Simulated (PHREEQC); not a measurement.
Make-up at 25 °C: 38 mmol/kgw HF, 1.5 mmol/kgw H2SiF6 and 65 mmol/kgw H3BO3. Closed to the air; pH follows from the charge balance.

The numbers come from PHREEQC with the ion-association model, phreeqc.dat.

Give the saturation index SI = log(IAP/K) of Quartz (SiO2), Chalcedony (SiO2), SiO2(a) (SiO2), before anything precipitates. Which could form?

Quartz +0.99; Chalcedony +0.56; SiO2(a) -0.28. Supersaturated: Quartz, Chalcedony. (pH 1.96.)

SiF6-2 is the database's only silicon fluoride. Real BF4- forms and hydrolyses slowly; the run takes it at equilibrium.

A positive SI says that a solid can form, not how fast.
